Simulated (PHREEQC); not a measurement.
Part of a PHREEQC output (ion-association model, phreeqc.dat) (species under 1e-09 mol/kgw left out):

```
Initial solution 1.

-----------------------------Solution composition------------------------------

	Elements           Molality       Moles

	Cl                7.330e-02   7.330e-02
	F                 1.500e-03   1.500e-03
	N(-3)             1.300e-03   1.300e-03
	Na                7.350e-02   7.350e-02

----------------------------Description of solution----------------------------

                                       pH  =   6.352      Charge balance
                                       pe  =   4.000
    Specific Conductance (µS/cm,  25°C)  = 8018
                        Density (g/cm³)  =   1.00009
                               Volume (L)  =   1.00425
                        Activity of water  =   0.997
                 Ionic strength (mol/kgw)  =   7.476e-02
                       Mass of water (kg)  =   1.000e+00
                 Total alkalinity (eq/kg)  =   3.224e-14
                       Temperature (°C)  =  25.00
                  Electrical balance (eq)  =   2.247e-13
 Percent error, 100*(Cat-|An|)/(Cat+|An|)  =   0.00
                               Iterations  =   4
                                  Total H  = 1.110176e+02
                                  Total O  = 5.550622e+01

----------------------------Distribution of species----------------------------

                                               Log       Log       Log    mole V
   Species          Molality    Activity  Molality  Activity     Gamma  cm³/mol

   H+              5.315e-07   4.451e-07    -6.274    -6.352    -0.077      0.00
   OH-             2.896e-08   2.268e-08    -7.538    -7.644    -0.106     -3.80
   H2O             5.551e+01   9.975e-01     1.744    -0.001     0.000     18.07
Cl            7.330e-02
   Cl-             7.330e-02   5.770e-02    -1.135    -1.239    -0.104     18.30
F             1.500e-03
   F-              1.461e-03   1.144e-03    -2.835    -2.941    -0.106     -1.09
   NaF             3.813e-05   3.879e-05    -4.419    -4.411     0.007      7.26
   HF              7.508e-07   7.638e-07    -6.124    -6.117     0.007     12.50
   HF2-            4.204e-09   3.354e-09    -8.376    -8.474    -0.098     22.29
N(-3)         1.300e-03
   NH4+            1.299e-03   9.992e-04    -2.886    -3.000    -0.114     18.15
   NH3             1.258e-06   1.279e-06    -5.900    -5.893     0.007     24.42
Na            7.350e-02
   Na+             7.346e-02   5.890e-02    -1.134    -1.230    -0.096     -1.15
   NaF             3.813e-05   3.879e-05    -4.419    -4.411     0.007      7.26

------------------------------Saturation indices-------------------------------

  Phase               SI** log IAP   log K(298 K,   1 atm)

  H2(g)           -20.75    -23.85   -3.10  H2
  H2O(g)           -1.50     -0.00    1.50  H2O
  Halite           -4.04     -2.47    1.57  NaCl
  NH3(g)           -7.69     -5.89    1.80  NH3
  O2(g)           -41.78    -44.68   -2.89  O2

**For a gas, SI = log10(fugacity). Fugacity = pressure * phi / 1 atm.
  For ideal gases, phi = 1.
```

**Question.** What share of the F does its main species hold, and what mean charge does dissolved F carry?

**Answer.** F- holds 97 % of the F; over all its species the charge per F is -0.97.

This is a speciation only: nothing precipitates in the calculation. Species that the database lacks are ignored. Rows of some solids may be left out of the saturation table. The pe isn't typed and stays at its default of 4, so the indices of metals, sulfur and redox gases mean little.
